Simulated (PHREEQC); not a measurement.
Part of a PHREEQC output (ion-association model, wateq4f.dat) (species under 1e-09 mol/kgw left out):

```
Initial solution 1.

-----------------------------Solution composition------------------------------

	Elements           Molality       Moles

	B                 3.200e-05   3.200e-05
	Br                1.500e-02   1.500e-02
	K                 1.500e-02   1.500e-02
	N(-3)             3.200e-03   3.200e-03
	S(6)              1.600e-03   1.600e-03

----------------------------Description of solution----------------------------

                                       pH  =   5.940      Charge balance
                                       pe  =   4.000
                        Activity of water  =   0.999
                 Ionic strength (mol/kgw)  =   1.955e-02
                       Mass of water (kg)  =   1.000e+00
                 Total alkalinity (eq/kg)  =   6.832e-16
                       Temperature (°C)  =  25.00
                  Electrical balance (eq)  =   3.357e-14
 Percent error, 100*(Cat-|An|)/(Cat+|An|)  =   0.00
                               Iterations  =   5
                                  Total H  = 1.110253e+02
                                  Total O  = 5.551271e+01

----------------------------Distribution of species----------------------------

                                               Log       Log       Log    mole V
   Species          Molality    Activity  Molality  Activity     Gamma  cm³/mol

   H+              1.289e-06   1.147e-06    -5.890    -5.940    -0.050      0.00
   OH-             1.005e-08   8.721e-09    -7.998    -8.059    -0.061     (0)
   H2O             5.551e+01   9.994e-01     1.744    -0.000     0.000     18.07
B             3.200e-05
   H3BO3           3.198e-05   3.213e-05    -4.495    -4.493     0.002     (0)
   H2BO3-          1.867e-08   1.611e-08    -7.729    -7.793    -0.064     (0)
Br            1.500e-02
   Br-             1.500e-02   1.308e-02    -1.824    -1.883    -0.060     (0)
K             1.500e-02
   K+              1.491e-02   1.295e-02    -1.827    -1.888    -0.061     (0)
   KSO4-           8.960e-05   7.856e-05    -4.048    -4.105    -0.057     (0)
N(-3)         3.200e-03
   NH4+            3.164e-03   2.758e-03    -2.500    -2.559    -0.060     (0)
   NH4SO4-         3.505e-05   3.067e-05    -4.455    -4.513    -0.058     (0)
   NH3             1.370e-06   1.370e-06    -5.863    -5.863     0.000     (0)
S(6)          1.600e-03
   SO4-2           1.475e-03   8.632e-04    -2.831    -3.064    -0.233     (0)
   KSO4-           8.960e-05   7.856e-05    -4.048    -4.105    -0.057     (0)
   NH4SO4-         3.505e-05   3.067e-05    -4.455    -4.513    -0.058     (0)
   HSO4-           1.103e-07   9.627e-08    -6.957    -7.016    -0.059     (0)

------------------------------Saturation indices-------------------------------

  Phase               SI** log IAP   log K(298 K,   1 atm)

  H2(g)           -19.88    -23.03   -3.15  H2
  H2O(g)           -1.51     -0.00    1.51  H2O
  NH3(g)           -7.63     -5.86    1.77  NH3
  O2(g)           -43.43    -46.32   -2.89  O2

**For a gas, SI = log10(fugacity). Fugacity = pressure * phi / 1 atm.
  For ideal gases, phi = 1.
```

What share of the N does its main species hold, and what mean charge does dissolved N carry?

NH4+ holds 99 % of the N; over all its species the charge per N is 0.98.

This is a speciation only: nothing precipitates in the calculation. Complexes and solids missing from the database can't appear. Rows of some solids may be left out of the saturation table. The pe isn't typed and stays at its default of 4, so the indices of metals, sulfur and redox gases mean little.
